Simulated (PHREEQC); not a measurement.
PHREEQC input (ion-association model, wateq4f.dat):

```
SOLUTION 1
  temp 20
  units mmol/kgw
  pH 7 charge
  F 1.42
  Cs 0.12
END
```

Output (species under 1e-08 mol/kgw left out):

```
Initial solution 1.

-----------------------------Solution composition------------------------------

	Elements           Molality       Moles

	Cs                1.200e-04   1.200e-04
	F                 1.420e-03   1.420e-03

----------------------------Description of solution----------------------------

                                       pH  =   3.200      Charge balance
                                       pe  =   4.000
                        Activity of water  =   1.000
                 Ionic strength (mol/kgw)  =   7.705e-04
                       Mass of water (kg)  =   1.000e+00
                 Total alkalinity (eq/kg)  =  -1.300e-03
                       Temperature (°C)  =  20.00
                  Electrical balance (eq)  =  -1.048e-16
 Percent error, 100*(Cat-|An|)/(Cat+|An|)  =  -0.00
                               Iterations  =   7
                                  Total H  = 1.110137e+02
                                  Total O  = 5.550622e+01

----------------------------Distribution of species----------------------------

                                               Log       Log       Log    mole V
   Species          Molality    Activity  Molality  Activity     Gamma  cm³/mol

   H+              6.505e-04   6.313e-04    -3.187    -3.200    -0.013      0.00
   H2O             5.551e+01   1.000e+00     1.744    -0.000     0.000     18.05
Cs            1.200e-04
   Cs+             1.200e-04   1.163e-04    -3.921    -3.934    -0.014     (0)
F             1.420e-03
   F-              7.687e-04   7.449e-04    -3.114    -3.128    -0.014     (0)
   HF              6.451e-04   6.452e-04    -3.190    -3.190     0.000     (0)
   HF2-            1.825e-06   1.769e-06    -5.739    -5.752    -0.014     (0)
   H2F2            1.296e-06   1.296e-06    -5.887    -5.887     0.000     (0)

------------------------------Saturation indices-------------------------------

  Phase               SI** log IAP   log K(293 K,   1 atm)

  H2(g)           -14.40    -17.53   -3.13  H2
  H2O(g)           -1.64     -0.00    1.64  H2O
  O2(g)           -56.11    -58.97   -2.85  O2

**For a gas, SI = log10(fugacity). Fugacity = pressure * phi / 1 atm.
  For ideal gases, phi = 1.
```

No solid was allowed to form. Species that the database lacks are ignored. Rows of some solids may be left out of the saturation table. The pe isn't typed and stays at its default of 4, so the indices of metals, sulfur and redox gases mean little.
